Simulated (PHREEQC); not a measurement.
PHREEQC input (ion-association model, wateq4f.dat):

```
SOLUTION_SPECIES
  PO4-3 + 3H+ = H3PO4  # constants of phreeqc.dat
    -log_k 21.721
    -delta_h -10.1 kJ
SOLUTION 1
  temp 35
  units mol/kgw
  pH 7 charge
  F 0.028064
  Na 6.4e-05
  P 0.16
END
```

Output:

```
Initial solution 1.

-----------------------------Solution composition------------------------------

	Elements           Molality       Moles

	F                 2.806e-02   2.806e-02
	Na                6.400e-05   6.400e-05
	P                 1.600e-01   1.600e-01

----------------------------Description of solution----------------------------

                                       pH  =   1.545      Charge balance
                                       pe  =   4.000
                        Activity of water  =   0.996
                 Ionic strength (mol/kgw)  =   3.287e-02
                       Mass of water (kg)  =   1.000e+00
                 Total alkalinity (eq/kg)  =  -1.880e-01
                       Temperature (°C)  =  35.00
                  Electrical balance (eq)  =  -2.601e-16
 Percent error, 100*(Cat-|An|)/(Cat+|An|)  =  -0.00
                               Iterations  =  12
                                  Total H  = 1.115204e+02
                                  Total O  = 5.614622e+01

----------------------------Distribution of species----------------------------

                                               Log       Log       Log    mole V
   Species          Molality    Activity  Molality  Activity     Gamma  cm³/mol

   H+              3.280e-02   2.849e-02    -1.484    -1.545    -0.061      0.00
   OH-             8.589e-13   7.180e-13   -12.066   -12.144    -0.078     (0)
   H2O             5.551e+01   9.963e-01     1.744    -0.002     0.000     18.12
F             2.806e-02
   HF              2.507e-02   2.526e-02    -1.601    -1.598     0.003     (0)
   H2F2            1.143e-03   1.152e-03    -2.942    -2.939     0.003     (0)
   F-              5.885e-04   4.919e-04    -3.230    -3.308    -0.078     (0)
   HF2-            6.090e-05   5.091e-05    -4.215    -4.293    -0.078     (0)
   NaF             1.518e-08   1.529e-08    -7.819    -7.815     0.003     (0)
H(0)          1.036e-14
   H2              5.180e-15   5.219e-15   -14.286   -14.282     0.003     (0)
Na            6.400e-05
   Na+             6.398e-05   5.403e-05    -4.194    -4.267    -0.073     (0)
   NaF             1.518e-08   1.529e-08    -7.819    -7.815     0.003     (0)
   NaHPO4-         7.807e-12   6.628e-12   -11.108   -11.179    -0.071     (0)
O(0)          0.000e+00
   O2              0.000e+00   0.000e+00   -60.699   -60.696     0.003     (0)
P             1.600e-01
   H3PO4           1.278e-01   1.288e-01    -0.894    -0.890     0.003     (0)
   H2PO4-          3.222e-02   2.735e-02    -1.492    -1.563    -0.071     (0)
   HPO4-2          1.226e-07   6.292e-08    -6.911    -7.201    -0.290     (0)
   NaHPO4-         7.807e-12   6.628e-12   -11.108   -11.179    -0.071     (0)
   PO4-3           5.420e-18   1.208e-18   -17.266   -17.918    -0.652     (0)

------------------------------Saturation indices-------------------------------

  Phase               SI** log IAP   log K(308 K,   1 atm)

  H2(g)           -11.09    -14.28   -3.19  H2
  H2O(g)           -1.26     -0.00    1.26  H2O
  O2(g)           -57.74    -60.70   -2.96  O2

**For a gas, SI = log10(fugacity). Fugacity = pressure * phi / 1 atm.
  For ideal gases, phi = 1.
```

Precipitation was switched off in this run. Species that the database lacks are ignored. wateq4f.dat counts part of the HF as a dimer, H2F2, which phreeqc.dat doesn't know; its constant is uncertain. H3PO4, which wateq4f.dat lacks, is added to it with the constant of phreeqc.dat. Rows of some solids may be left out of the saturation table. The pe isn't typed and stays at its default of 4, so the indices of metals, sulfur and redox gases mean little. Solids whose constants lack an enthalpy keep their 25 °C log K in the table.
